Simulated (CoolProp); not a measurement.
The fluid at 298.15 K and 0.728 MPa (gas) is heated at constant pressure to 474.5 K. The same conditions are run with several fluids, on thermodynamics alone (safety and materials aside).

The numbers come from the reference Helmholtz-energy equation of state of each fluid (nitrogen: Span 2000; CHF3 (R23): Penoncello 2003; R143a: Lemmon and Jacobsen 2000; R125: Lemmon 2005) in CoolProp.

Task: Rank nitrogen, CHF3 (R23), R143a, R125 by heat (kJ/kg), highest first.

Result: R143a (203), nitrogen (185), R125 (167), CHF3 (R23) (155)

```
fluid       final density (kg/m³)
----------  ---------------------
nitrogen                     5.15
CHF3 (R23)                   13.0
R143a                        15.9
R125                         22.6
```
